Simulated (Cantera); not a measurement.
Standard-state values (1 bar) from the NASA 1993 polynomials, evaluated with Cantera. Values are per mole of reaction as written; species without (g) are pure solids or liquids, kept so even where they would boil at 1 bar. TiN: taken at fixed stoichiometry.

**Question.** Between 300 and 523 K, where is each reaction favourable under standard conditions?
- 2 TiCl₂ + N₂(g) = 2 Cl₂(g) + 2 TiN
- 2 TiCl₃(g) + TiN = 3 TiCl₂ + N(g)
- 2 TiN + 6 TiCl₄ = N₂(g) + 8 TiCl₃

**Answer.** 
- 2 TiCl₂ + N₂(g) = 2 Cl₂(g) + 2 TiN: ΔG° is 314 kJ at 300 K and 284 kJ at 523 K; it stays positive (K < 1). ΔH° is 351 kJ and ΔS° 129 J/K at 523 K.
- 2 TiCl₃(g) + TiN = 3 TiCl₂ + N(g): ΔG° is 417 kJ at 300 K and 470 kJ at 523 K; it stays positive (K < 1). ΔH° is 352 kJ and ΔS° -225 J/K at 523 K.
- 2 TiN + 6 TiCl₄ = N₂(g) + 8 TiCl₃: ΔG° is -194 kJ at 300 K and -125 kJ at 523 K; it stays negative (K > 1). ΔH° is -306 kJ and ΔS° -345 J/K at 523 K.
